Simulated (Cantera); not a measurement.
Predominance diagram of Mg at 1600 K against the partial pressures of O2 and Cl2 (log10, bar). Source: NASA polynomial tables (part measured, part estimated), evaluated in Cantera. Candidates: Mg(l), MgCl2(l), MgO(s). Only these pure phases compete in this equilibrium. Not in the tables: oxide halides.

```
log p(Cl2) \ log p(O2)
        columns: -20, -18.6, -17.1, -15.7, -14.3, -12.9, -11.4, -10, -8.6, -7.1, -5.7, -4.3, -2.9, -1.4, 0
      1  A A A A A A A A A A A A A A A
     -2  A A A A A A A A A A A B B B B
     -5  A A A A A A A B B B B B B B B
     -8  A A A B B B B B B B B B B B B
    -11  B B B B B B B B B B B B B B B
    -14  B B B B B B B B B B B B B B B
    -17  B B B B B B B B B B B B B B B
    -20  B B B B B B B B B B B B B B B
    -23  B B B B B B B B B B B B B B B
```

A: MgCl2(l); B: MgO(s).
